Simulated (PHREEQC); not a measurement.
# Leach liquor (model solution)

Consider water at 25 °C with 4.8 mmol/kgw H2SO4, 0.072 mmol/kgw FeSO4 and 190 mmol/kgw NiSO4. Closed to the air; pH follows from the charge balance.

Equilibrium calculation in PHREEQC: ion-association model, wateq4f.dat.

Question: Give the saturation index SI = log(IAP/K) of Melanterite (FeSO4:7H2O), Morenosite (NiSO4:7H2O), before anything precipitates. Which could form?

Answer: Melanterite -4.48; Morenosite -0.92. All of them are undersaturated. (pH 2.64.)
